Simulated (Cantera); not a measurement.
Cantera with NASA thermochemical tables; ideal gases at 1 bar, condensed phases pure. Values are per mole of reaction as written; species without (g) are pure solids or liquids, kept so even where they would boil at 1 bar.

Fe2(SO4)3 ⇌ 3 O3(g) + 3 S + Fe2O3, with ΔH° = 2183.2 kJ and ΔS° = 593.3 J/K at 300 K.

**Question.** How far is the shortcut ΔG° ≈ ΔH°(300 K) − T·ΔS°(300 K) from the full temperature-dependent value at 600, 650, 700, 750, 800, 850, 900, 950, 1000, 1050 K?

**Answer.** 
```json
[
 {"T (K)": "600", "shortcut (kJ)": "1827.2", "full (kJ)": "1819.4", "difference (kJ)": "7.8", "difference in log10 K": "-0.68", "condensed phases": "Fe2(SO4)3(s), S(l), Fe2O3(s)"},
 {"T (K)": "650", "shortcut (kJ)": "1797.6", "full (kJ)": "1787.5", "difference (kJ)": "10.1", "difference in log10 K": "-0.81", "condensed phases": "Fe2(SO4)3(s), S(l), Fe2O3(s)"},
 {"T (K)": "700", "shortcut (kJ)": "1767.9", "full (kJ)": "1755.4", "difference (kJ)": "12.5", "difference in log10 K": "-0.93", "condensed phases": "Fe2(SO4)3(s), S(l), Fe2O3(s)"},
 {"T (K)": "750", "shortcut (kJ)": "1738.2", "full (kJ)": "1723.2", "difference (kJ)": "15.0", "difference in log10 K": "-1.05", "condensed phases": "Fe2(SO4)3(s), S(l), Fe2O3(s)"},
 {"T (K)": "800", "shortcut (kJ)": "1708.6", "full (kJ)": "1691.0", "difference (kJ)": "17.6", "difference in log10 K": "-1.15", "condensed phases": "Fe2(SO4)3(s), S(l), Fe2O3(s)"},
 {"T (K)": "850", "shortcut (kJ)": "1678.9", "full (kJ)": "1658.7", "difference (kJ)": "20.3", "difference in log10 K": "-1.24", "condensed phases": "Fe2(SO4)3(s), S(l), Fe2O3(s)"},
 {"T (K)": "900", "shortcut (kJ)": "1649.2", "full (kJ)": "1626.3", "difference (kJ)": "23.0", "difference in log10 K": "-1.33", "condensed phases": "Fe2(SO4)3(s), S(l), Fe2O3(s)"},
 {"T (K)": "950", "shortcut (kJ)": "1619.6", "full (kJ)": "1593.8", "difference (kJ)": "25.8", "difference in log10 K": "-1.42", "condensed phases": "Fe2(SO4)3(s), S(l), Fe2O3(s)"},
 {"T (K)": "1000", "shortcut (kJ)": "1589.9", "full (kJ)": "1561.3", "difference (kJ)": "28.6", "difference in log10 K": "-1.50", "condensed phases": "Fe2(SO4)3(s), S(l), Fe2O3(s)"},
 {"T (K)": "1050", "shortcut (kJ)": "1560.2", "full (kJ)": "1528.7", "difference (kJ)": "31.5", "difference in log10 K": "-1.57", "condensed phases": "Fe2(SO4)3(s), S(l), Fe2O3(s)"}
]
```
The shortcut ignores heat capacities and the phase changes listed.
